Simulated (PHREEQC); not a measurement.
0.2 mol of Quartz (SiO2) is brought to equilibrium with 1 kg of water, at 75 °C and several pressures. Oxygen alone is held at its pressure in air (log pO2 = -0.68). No CO2 enters from the air. The run lets Quartz precipitate or redissolve, and no other solid.

The numbers come from PHREEQC with the ion-association model, phreeqc.dat.

| P (atm) | pH | dissolved Si (mol/kgw) |
|---|---|---|
| 1 | 6.18 | 0.000447 |
| 50 | 6.17 | 0.000455 |
| 100 | 6.16 | 0.000463 |
| 200 | 6.13 | 0.000478 |
| 300 | 6.11 | 0.000494 |
| 400 | 6.09 | 0.000509 |
| 500 | 6.07 | 0.000524 |
| 600 | 6.05 | 0.000539 |
| 800 | 6.01 | 0.000569 |
| 1000 | 5.97 | 0.000597 |

At this temperature some constants are extrapolated from 25 °C, and those without enthalpy data are left unchanged.
